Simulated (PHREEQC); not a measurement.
A solution holds 0.007 mol MgSO4 and 0.00067 mol K2SO4 per kg of water, at 35 °C. Closed to the air; pH follows from the charge balance.

Model: ion-association model, wateq4f.dat, run in PHREEQC.

| quantity | before | after |
|---|---|---|
| pH | 6.74 | 7.88 |
| ionic strength (mol/kgw) | 0.0203 | 0.0195 |
| SO4-2 (mol/kgw) | 0.00522 | 0.00471 |
| Mg+2 (mol/kgw) | 0.00458 | 0.00469 |
| MgSO4 (mol/kgw) | 0.00242 | 0.00228 |
| MgOH+ (mol/kgw) | 1.48e-7 | 2.06e-6 |
| SI of Epsomite (MgSO4:7H2O) | -3.02 | -3.05 |
| SI of Brucite (Mg(OH)2) | -5.28 | -3.00 |

### Question
Name the change that produced these shifts.
A) temperature from 35 to 80 °C
B) K2SO4 replaced by KHCO3 at the same molality
C) K2SO4 left out
D) temperature from 35 to 85 °C

### Answer
B, K2SO4 replaced by KHCO3 at the same molality

No solid was allowed to form.
